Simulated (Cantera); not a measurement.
Predominance diagram of Fe at 950 K against the partial pressures of O2 and SO2 (log10, bar). Source: NASA polynomial tables (part measured, part estimated), evaluated in Cantera. Candidates: Fe(α), FeO(s), FeS(s), FeSO4(s), FeS2(s), Fe2O3(s), Fe2(SO4)3(s), Fe3O4(s). Only these pure phases compete in this equilibrium. FeO, FeS: taken at fixed stoichiometry.

```
log p(SO2) \ log p(O2)
        columns: -36, -33.2, -30.3, -27.5, -24.6, -21.8, -18.9, -16.1, -13.2, -10.4, -7.5, -4.7, -1.8, 1
      0  A A A A A A A B C D D D E A
     -3  A A A A A A B C C D D D D D
     -6  A A A A A B F C C D D D D D
     -9  A A A A B F C C C D D D D D
    -12  A A A F F G C C C D D D D D
    -15  A A F F H G C C C D D D D D
    -18  A F F H H G C C C D D D D D
    -21  F F H H H G C C C D D D D D
    -24  F H H H H G C C C D D D D D
```

A: out of reach (another gas would pass 10 bar, or a non-metal would condense); B: FeS2(s); C: Fe3O4(s); D: Fe2O3(s); E: Fe2(SO4)3(s); F: FeS(s); G: FeO(s); H: Fe(α).
